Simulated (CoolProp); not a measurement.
A single-stage vapour-compression cycle with the fluid: evaporating at 307.15 K (dew point), condensing at 356.15 K (bubble point), superheat 0 K, subcooling 5 K, compressor efficiency 0.8, no pressure losses. The same conditions are run with several fluids, on thermodynamics alone (safety and materials aside).

Computed with CoolProp (reference Helmholtz-energy equation of state of each fluid (1-butene: Lemmon 2005; vinyl chloride: Thol 2022; R245fa: Akasaka 2015; R142b: Lemmon 2006; n-perfluorobutane: Gao 2022; chlorine: Thol 2021)).

```csv
fluid,cooling COP,pressure ratio,discharge temperature (K),refrigerating effect (kJ/kg),volumetric capacity (kJ/m³)
1-butene,3.96,3.29,358.5,240,2280
vinyl chloride,4.21,3.23,382.4,242,[?]
R245fa,3.96,4.15,356.2,124,1430
R142b,[?],3.33,361.6,133,2610
n-perfluorobutane,2.55,3.50,356.2,31.1,1160
chlorine,4.07,2.91,416.9,194,[?]
```

### Question
Fill in the missing entries.

### Answer

- vinyl chloride, volumetric capacity (kJ/m³): 3340
- R142b, cooling COP: 3.93
- chlorine, volumetric capacity (kJ/m³): 6050

The compression ends wet for: R245fa; n-perfluorobutane.
